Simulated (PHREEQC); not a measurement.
Part of a PHREEQC output (ion-association model, wateq4f.dat) (species under 1e-09 mol/kgw left out):

```
Initial solution 1.

-----------------------------Solution composition------------------------------

	Elements           Molality       Moles

	B                 2.800e-03   2.800e-03
	Cl                3.300e-03   3.300e-03
	Ni                2.000e-02   2.000e-02
	S(6)              2.000e-02   2.000e-02

----------------------------Description of solution----------------------------

                                       pH  =   2.709      Charge balance
                                       pe  =   4.000
                        Activity of water  =   0.999
                 Ionic strength (mol/kgw)  =   5.684e-02
                       Mass of water (kg)  =   1.000e+00
                 Total alkalinity (eq/kg)  =  -3.300e-03
                       Temperature (°C)  =  10.00
                  Electrical balance (eq)  =   6.939e-17
 Percent error, 100*(Cat-|An|)/(Cat+|An|)  =   0.00
                               Iterations  =   8
                                  Total H  = 1.110241e+02
                                  Total O  = 5.559462e+01

----------------------------Distribution of species----------------------------

                                               Log       Log       Log    mole V
   Species          Molality    Activity  Molality  Activity     Gamma  cm³/mol

   H+              2.298e-03   1.957e-03    -2.639    -2.709    -0.070      0.00
   H2O             5.551e+01   9.993e-01     1.744    -0.000     0.000     18.02
B             2.800e-03
   H3BO3           2.800e-03   2.837e-03    -2.553    -2.547     0.006     (0)
Cl            3.300e-03
   Cl-             3.249e-03   2.626e-03    -2.488    -2.581    -0.092     (0)
   NiCl+           5.001e-05   4.090e-05    -4.301    -4.388    -0.087     (0)
   NiCl2           3.849e-07   3.900e-07    -6.415    -6.409     0.006     (0)
Ni            2.000e-02
   Ni+2            1.386e-02   6.199e-03    -1.858    -2.208    -0.349     (0)
   NiSO4           6.084e-03   6.165e-03    -2.216    -2.210     0.006     (0)
   NiCl+           5.001e-05   4.090e-05    -4.301    -4.388    -0.087     (0)
   Ni(SO4)2-2      4.954e-06   2.216e-06    -5.305    -5.655    -0.349     (0)
   NiCl2           3.849e-07   3.900e-07    -6.415    -6.409     0.006     (0)
S(6)          2.000e-02
   SO4-2           1.290e-02   5.842e-03    -1.889    -2.233    -0.344     (0)
   NiSO4           6.084e-03   6.165e-03    -2.216    -2.210     0.006     (0)
   HSO4-           1.002e-03   8.185e-04    -2.999    -3.087    -0.088     (0)
   Ni(SO4)2-2      4.954e-06   2.216e-06    -5.305    -5.655    -0.349     (0)

------------------------------Saturation indices-------------------------------

  Phase               SI** log IAP   log K(283 K,   1 atm)

  Bunsenite       -10.17      3.21   13.38  NiO
  H2(g)           -13.42    -16.50   -3.08  H2
  H2O(g)           -1.92     -0.00    1.92  H2O
  Morenosite       -1.97     -4.44   -2.47  NiSO4:7H2O
  Ni(OH)2          -6.41      3.21    9.62  Ni(OH)2
  Ni4(OH)6SO4     -26.81      5.19   32.00  Ni4(OH)6SO4
  O2(g)           -61.71    -64.48   -2.77  O2
  Retgersite       -2.36     -4.44   -2.08  NiSO4:6H2O

**For a gas, SI = log10(fugacity). Fugacity = pressure * phi / 1 atm.
  For ideal gases, phi = 1.
```

What share of the Ni does its main species hold, and what mean charge does dissolved Ni carry?

Ni+2 holds 69 % of the Ni; over all its species the charge per Ni is 1.39.

This is a speciation only: nothing precipitates in the calculation. Constants without temperature data keep their 25 °C values here. Rows of some solids may be left out of the saturation table. The pe isn't typed and stays at its default of 4, so the indices of metals, sulfur and redox gases mean little. Solids whose constants lack an enthalpy keep their 25 °C log K in the table.
